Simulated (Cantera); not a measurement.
Input (Python, Cantera) and output of one run.

```python
import numpy as np
import cantera as ct

gas_names = """
    NbO2 NH3 OH N2
""".split()
cond_names = """
    NbO(s) NbO(L)
""".split()


# ... load() reads the species with a 1 bar reference pressure and builds the phases ...
species = {s.name: s for s in load("nasa_gas.yaml", gas_names) + load("nasa_condensed.yaml", cond_names)}
# Each term lists the table entries of one substance; the one whose range holds T is used.
reactions = {
    '6 NbO2(g) + 2 NH3(g) = 6 NbO + 6 OH(g) + N2(g)':
        [(-6, ['NbO2']), (-2, ['NH3']), (6, ['NbO(s)', 'NbO(L)']), (6, ['OH']), (1, ['N2'])],
}


def pick(names, T):
    return next(species[n] for n in names if species[n].thermo.min_temp <= T <= species[n].thermo.max_temp)


results = []
for label, terms in reactions.items():
    print(label)
    print("     T/K   dH/kJ  dS/(J/K)   dG/kJ   log10 K")
    for T in [300, 1975, 2075, 2175, 2275, 2375, 2475]:
        used = [(nu, pick(names, T)) for nu, names in terms]
        dH = sum(nu * s.thermo.h(T) for nu, s in used) / 1e6
        dS = sum(nu * s.thermo.s(T) for nu, s in used) / 1e3
        dG = dH - T * dS / 1e3
        logK = -dG * 1e6 / (ct.gas_constant * T * np.log(10))
        results.append((label, T, dH, dS, dG, logK, [s.name for _, s in used]))
        print(f"{T:8g} {dH:8.1f} {dS:8.1f} {dG:8.1f} {logK:8.2f}")
```

Output:

```
6 NbO2(g) + 2 NH3(g) = 6 NbO + 6 OH(g) + N2(g)
     T/K   dH/kJ  dS/(J/K)   dG/kJ   log10 K
     300   -989.8   -452.0   -854.2   148.72
    1975   -833.3   -274.7   -290.9     7.69
    2075   -821.4   -268.8   -263.7     6.64
    2175   -808.9   -262.9   -237.1     5.69
    2275   -283.9    -25.4   -226.2     5.19
    2375   -270.9    -19.8   -223.9     4.92
    2475   -257.9    -14.4   -222.2     4.69
```

Cantera with NASA thermochemical tables; ideal gases at 1 bar, condensed phases pure. NbO: taken at fixed stoichiometry. Condensed species are held in their standard states even where they would react or evaporate.
